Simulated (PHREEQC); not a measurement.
Predominance of Al at 25 °C: total Al 0.0004 mol/kgw, in an inert sodium salt; pH is set by adding NaOH or an inert acid, and the ionic strength runs from 0.011 to 0.59 mol/kgw over the map. No CO2 enters from the air. The second axis is log10 of total S(6) in mol/kgw; Al is present as Al, under 0.21 atm of O2. Solids allowed: Gibbsite, Basaluminite. Others were left out.  Each point names the form that holds most of the Al.

Model: ion-association model, wateq4f.dat, run in PHREEQC.

```
log total S(6) | pH from 4 to 13 in steps of 0.56
  -0.9 | d  d  a  a  a  a  a  a  a  a  a  a  b  b  b  b  b
 -1.32 | d  a  a  a  a  a  a  a  a  a  a  a  b  b  b  b  b
 -1.73 | d  a  a  a  a  a  a  a  a  a  a  a  a  b  b  b  b
 -2.15 | d  a  a  a  a  a  a  a  a  a  a  a  a  b  b  b  b
 -2.57 | d  a  a  a  a  a  a  a  a  a  a  a  a  b  b  b  b
 -2.98 | c  a  a  a  a  a  a  a  a  a  a  a  a  b  b  b  b
  -3.4 | c  a  a  a  a  a  a  a  a  a  a  a  a  b  b  b  b
 -3.82 | c  a  a  a  a  a  a  a  a  a  a  a  a  b  b  b  b
 -4.23 | c  a  a  a  a  a  a  a  a  a  a  a  a  b  b  b  b
 -4.65 | c  a  a  a  a  a  a  a  a  a  a  a  a  b  b  b  b
 -5.07 | c  a  a  a  a  a  a  a  a  a  a  a  a  b  b  b  b
 -5.48 | c  a  a  a  a  a  a  a  a  a  a  a  a  b  b  b  b
  -5.9 | c  a  a  a  a  a  a  a  a  a  a  a  a  b  b  b  b
```

Key: a = Gibbsite (solid), b = Al(OH)4-, c = Al+3, d = AlSO4+.

Phases and species missing from the database can't appear, and slow reactions may keep a real system off this map.
